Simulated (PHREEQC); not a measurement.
Consider water at 25 °C with 26 mmol/kgw H3AsO3 and 1.2 mmol/kgw HCl. Closed to the air; pH follows from the charge balance.

Model: ion-association model, wateq4f.dat, run in PHREEQC.

```
quantity                   before    after
------------------------  -------  -------
pH                           2.94     4.92
H4AsO3+ (mol/kgw)         1.53e-5  1.55e-9
H2AsO3- (mol/kgw)         1.68e-8  1.54e-8
SI of Arsenolite (As2O3)    -1.79    -5.79
```

What was changed between the two runs?
A) HCl replaced by RbCl at the same molality
B) diluted 100-fold with water
C) diluted 2-fold with water
D) 0.0005 mol/kgw CsOH added
E) temperature from 25 to 75 °C

B, diluted 100-fold with water

Precipitation was switched off in this run.
